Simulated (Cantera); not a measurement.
Mixture: C₂H₄ : O₂ : N₂ = 1 : 4.62 : 17.4 (molar parts), equivalence ratio 0.65, at 1.90 bar, adiabatic and at constant volume. Ignition delay is the time to a rise of 400 K.

Computed with Cantera and GRI-Mech 3.0 (53 species, 325 reactions). GRI-Mech 3.0 was tuned for natural gas; its chemistry of ethylene as a main component is partial and can be far from experiment.

Task: Predict: delay at 1225 K; delay at 1300 K; delay at 1375 K; delay at 1450 K; delay at 1525 K; delay at 1600 K; delay at 1675 K; apparent activation energy between 1525 and 1675 K.

Result: 
| Property | Result |
|---|---|
| delay at 1225 K | 0.233 ms |
| delay at 1300 K | 74.7 µs |
| delay at 1375 K | 39.7 µs |
| delay at 1450 K | 25.4 µs |
| delay at 1525 K | 17.9 µs |
| delay at 1600 K | 13.3 µs |
| delay at 1675 K | 10.3 µs |
| apparent activation energy between 1525 and 1675 K | 78 kJ/mol |
